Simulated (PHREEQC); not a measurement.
# Leach liquor: an equilibrium model

Make-up at 5.4 °C: 0.0009 mol HCl, 0.0012 mol Al2(SO4)3 and 0.0018 mol Na2SO4 per kg of water. Closed to the air; pH follows from the charge balance.

The numbers come from PHREEQC with the ion-association model, wateq4f.dat.

Question: Give the saturation index SI = log(IAP/K) of Boehmite (AlOOH), Gibbsite (Al(OH)3), before anything precipitates. Which could form?

Answer: Boehmite -4.16; Gibbsite -3.40. All of them are undersaturated. (pH 3.15.)

Away from 25 °C the constants follow the database's enthalpies or fits; those with neither stay at their 25 °C values.
